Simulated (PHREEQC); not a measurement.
PHREEQC input (ion-association model, wateq4f.dat):

```
SOLUTION 1
  temp 25
  units mmol/kgw
  pH 7 charge
  F 40.8
  N(-3) 2.8
END
```

Output:

```
Initial solution 1.

-----------------------------Solution composition------------------------------

	Elements           Molality       Moles

	F                 4.080e-02   4.080e-02
	N(-3)             2.800e-03   2.800e-03

----------------------------Description of solution----------------------------

                                       pH  =   2.450      Charge balance
                                       pe  =   4.000
                        Activity of water  =   0.999
                 Ionic strength (mol/kgw)  =   6.636e-03
                       Mass of water (kg)  =   1.000e+00
                 Total alkalinity (eq/kg)  =  -3.800e-02
                       Temperature (°C)  =  25.00
                  Electrical balance (eq)  =   5.420e-16
 Percent error, 100*(Cat-|An|)/(Cat+|An|)  =   0.00
                               Iterations  =   8
                                  Total H  = 1.110616e+02
                                  Total O  = 5.550622e+01

----------------------------Distribution of species----------------------------

                                               Log       Log       Log    mole V
   Species          Molality    Activity  Molality  Activity     Gamma  cm³/mol

   H+              3.836e-03   3.551e-03    -2.416    -2.450    -0.033      0.00
   OH-             3.074e-12   2.817e-12   -11.512   -11.550    -0.038     (0)
   H2O             5.551e+01   9.992e-01     1.744    -0.000     0.000     18.07
F             4.080e-02
   HF              2.908e-02   2.913e-02    -1.536    -1.536     0.001     (0)
   F-              5.969e-03   5.469e-03    -2.224    -2.262    -0.038     (0)
   H2F2            2.207e-03   2.211e-03    -2.656    -2.655     0.001     (0)
   HF2-            6.671e-04   6.112e-04    -3.176    -3.214    -0.038     (0)
H(0)          1.783e-16
   H2              8.914e-17   8.928e-17   -16.050   -16.049     0.001     (0)
N(-3)         2.800e-03
   NH4+            2.800e-03   2.569e-03    -2.553    -2.590    -0.037     (0)
   NH3             4.122e-10   4.122e-10    -9.385    -9.385     0.000     (0)
O(0)          0.000e+00
   O2              0.000e+00   0.000e+00   -60.283   -60.282     0.001     (0)

------------------------------Saturation indices-------------------------------

  Phase               SI** log IAP   log K(298 K,   1 atm)

  H2(g)           -12.90    -16.05   -3.15  H2
  H2O(g)           -1.51     -0.00    1.51  H2O
  NH3(g)          -11.15     -9.38    1.77  NH3
  O2(g)           -57.39    -60.28   -2.89  O2

**For a gas, SI = log10(fugacity). Fugacity = pressure * phi / 1 atm.
  For ideal gases, phi = 1.
```

This is a speciation only: nothing precipitates in the calculation. Complexes and solids missing from the database can't appear. wateq4f.dat counts part of the HF as a dimer, H2F2, which phreeqc.dat doesn't know; its constant is uncertain. Rows of some solids may be left out of the saturation table. The pe isn't typed and stays at its default of 4, so the indices of metals, sulfur and redox gases mean little.
